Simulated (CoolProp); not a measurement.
Isopentane at 343.96 K and 1.36 MPa is throttled through a valve to 0.939 MPa with no heat exchange. Each further row changes one setting.

Computed with CoolProp (reference Helmholtz-energy equation of state, Lemmon 2006). It is a short technical equation, of lower accuracy than the large ones.

```
case                       temperature change (K)                       final phase  final density (kg/m³)
-------------------------  ----------------------  --------------------------------  ---------------------
as stated                                    +0.1                            liquid                    566
outlet pressure 0.282 MPa                    -9.6  two-phase, vapour fraction 0.078                   88.2
outlet pressure 1.22 MPa                     +0.0                            liquid                    567
```
